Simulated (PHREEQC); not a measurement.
FeCl3 is added in steps, without added water, to 1 kg of water holding 0.24 mol/kgw KH2PO4 and 0.0016 mol/kgw NaF, at 25 °C. Oxygen is held at 0.21 atm. No CO2 enters from the air. Only these solids could form: Goethite, Strengite, Halite.

Base run: PHREEQC, ion-association model, wateq4f.dat. Each further column changes one thing. The table gives pH.

```json
[
 {"FeCl3 added (mol)": "0", "base": "4.40", "KH2PO4 from 0.24 to 0.048 mol/kgw": "4.60", "diluted 10-fold with water": "4.63", "KH2PO4 from 0.24 to 0.216 mol/kgw": "___", "no solid may form": "4.40"},
 {"FeCl3 added (mol)": "0.108", "base": "1.12", "KH2PO4 from 0.24 to 0.048 mol/kgw": "0.79", "diluted 10-fold with water": "0.76", "KH2PO4 from 0.24 to 0.216 mol/kgw": "___", "no solid may form": "___"},
 {"FeCl3 added (mol)": "0.216", "base": "0.55", "KH2PO4 from 0.24 to 0.048 mol/kgw": "0.66", "diluted 10-fold with water": "0.65", "KH2PO4 from 0.24 to 0.216 mol/kgw": "0.54", "no solid may form": "3.42"},
 {"FeCl3 added (mol)": "0.324", "base": "0.49", "KH2PO4 from 0.24 to 0.048 mol/kgw": "0.62", "diluted 10-fold with water": "0.61", "KH2PO4 from 0.24 to 0.216 mol/kgw": "___", "no solid may form": "___"},
 {"FeCl3 added (mol)": "0.396", "base": "0.49", "KH2PO4 from 0.24 to 0.048 mol/kgw": "0.60", "diluted 10-fold with water": "0.60", "KH2PO4 from 0.24 to 0.216 mol/kgw": "0.54", "no solid may form": "2.29"},
 {"FeCl3 added (mol)": "0.504", "base": "0.50", "KH2PO4 from 0.24 to 0.048 mol/kgw": "0.59", "diluted 10-fold with water": "0.59", "KH2PO4 from 0.24 to 0.216 mol/kgw": "0.54", "no solid may form": "2.22"},
 {"FeCl3 added (mol)": "0.612", "base": "0.50", "KH2PO4 from 0.24 to 0.048 mol/kgw": "0.59", "diluted 10-fold with water": "0.58", "KH2PO4 from 0.24 to 0.216 mol/kgw": "0.54", "no solid may form": "___"},
 {"FeCl3 added (mol)": "0.72", "base": "0.51", "KH2PO4 from 0.24 to 0.048 mol/kgw": "0.58", "diluted 10-fold with water": "0.58", "KH2PO4 from 0.24 to 0.216 mol/kgw": "0.55", "no solid may form": "___"}
]
```

Fill in the missing entries.


- 0, KH2PO4 from 0.24 to 0.216 mol/kgw: 4.41
- 0.108, KH2PO4 from 0.24 to 0.216 mol/kgw: 1.05
- 0.108, no solid may form: 4.01
- 0.324, KH2PO4 from 0.24 to 0.216 mol/kgw: 0.53
- 0.324, no solid may form: 2.39
- 0.612, no solid may form: 2.18
- 0.72, no solid may form: 2.15

The ionic strength passes 0.7 mol/kgw, the rough limit of the ion-association models, in part of: base; KH2PO4 from 0.24 to 0.048 mol/kgw; diluted 10-fold with water; KH2PO4 from 0.24 to 0.216 mol/kgw; no solid may form. H3PO4, which wateq4f.dat lacks, is added to it with the constant of phreeqc.dat. Fluoro complexes past AlF4- and FeF3 are missing from the database. In at least one series the solution becomes supersaturated in solids that the run did not let form, among them Goethite, Strengite.
